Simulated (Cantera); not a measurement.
# Thermodynamics of oxide etching and cleaning by halides, feed Fe2O3 + HCl

A closed system holds: 1 mol Fe2O3, 9.3 mol HCl.

Cantera equilibrium calculation (NASA polynomials, part measured and part estimated; ideal gas, pure solids and liquids). Candidate condensed phases: Fe, FeCl2, FeCl3, FeO, Fe(OH)2, Fe(OH)3, Fe2O3, Fe3O4, H2O; 22 gas species. Mutual solubility and eutectic melting of coexisting phases are not modelled. Equilibrium is a limit: real reactors are often held back by kinetics, nucleation or transport.

Map the stable condensed phases over T = 950, 1000, 1050, 1100, 1150, 1200, 1250, 1300, 1350, 1400, 1450, 1500, 1550 K and P in Pa = 1, 3.6, 13, 46, 170, 600, 2200, 7700, 28000, 100000.


```
T in K \ P in Pa
              1    3.6     13     46    170    600   2200   7700  28000 100000
   1550       A      B      B      B      B      B      B      B      B      C
   1500       B      B      B      B      B      B      B      B      C      C
   1450       B      B      B      B      B      B      B      C      C      C
   1400       B      B      B      B      B      B      C      C      C      C
   1350       B      B      B      B      B      C      C      C      C      C
   1300       B      B      B      B      C      C      C      C      C      C
   1250       B      B      D      C      C      C      C      C      C      C
   1200       B      D      C      C      C      C      C      C      C      C
   1150       C      C      C      C      C      C      C      C      C      C
   1100       C      C      C      C      C      C      C      C      C      C
   1050       C      C      C      C      C      C      C      C      C      C
   1000       C      C      C      C      C      C      C      C      C      C
    950       C      C      C      C      C      C      C      C      C      C
```
A: gas only; B: Fe3O4; C: Fe2O3; D: Fe2O3 + Fe3O4.
